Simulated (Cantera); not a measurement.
An adiabatic, constant-volume homogeneous reactor starts with 5.06 % C₂H₄, 20.0 % O₂, 74.9 % N₂, equivalence ratio 0.76, at 1100 K and 1.00 bar.

Model: GRI-Mech 3.0 (53 species, 325 reactions), integrated in Cantera. GRI-Mech 3.0 was tuned for natural gas; its chemistry of ethylene as a main component is partial and can be far from experiment.

Q: Predict: time of steepest temperature rise; temperature at 1.00 s; equilibrium temperature; x(O₂) at 1.00 s; x(HCO) at 1.00 s.

A: 
| Property | Value |
|---|---|
| time of steepest temperature rise | 5.75 ms |
| temperature at 1.00 s | 2763 K |
| equilibrium temperature | 2763 K |
| x(O₂) at 1.00 s | 0.0482 (gas-phase equilibrium 0.0482) |
| x(HCO) at 1.00 s | 2.08e-8 (gas-phase equilibrium 2.08e-8) |
